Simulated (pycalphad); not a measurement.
Effect of Cu content in Mg-Si-Cu

All values are pycalphad results on the COST 507 light-alloy database (1999) (1 atm), not direct measurements. The data set is of 1999 and partly superseded. Phase fractions are per mole of atoms.

| alloy | liquidus (K) | first solid | solidus (K) | phases at 450 K |
|---|---|---|---|---|
| Mg-3.54Si-3.84Cu (at.%) | 972 | MG2SI | 752 | hcp 0.78, CUMG2 0.12, MG2SI 0.11 |
| Mg-3.54Si-11.53Cu (at.%) | 899 | MG2SI | 752 | hcp 0.55, CUMG2 0.35, MG2SI 0.11 |
| Mg-3.54Si-15.37Cu (at.%) | ? | MG2SI | 752 | ? |
| Mg-3.54Si-23.06Cu (at.%) | 818 | MG2SI | 752 | CUMG2 0.69, hcp 0.20, MG2SI 0.11 |

Q: What belongs in the gaps?

A: 
- Mg-3.54Si-15.37Cu (at.%), liquidus (K): 869
- Mg-3.54Si-15.37Cu (at.%), phases at 450 K: CUMG2 0.46, hcp 0.43, MG2SI 0.11

Database names, with the compositions (at.%) that they take in these runs: MG2SI: Mg 67 Si 33; CUMG2: Mg 67 Cu 33.
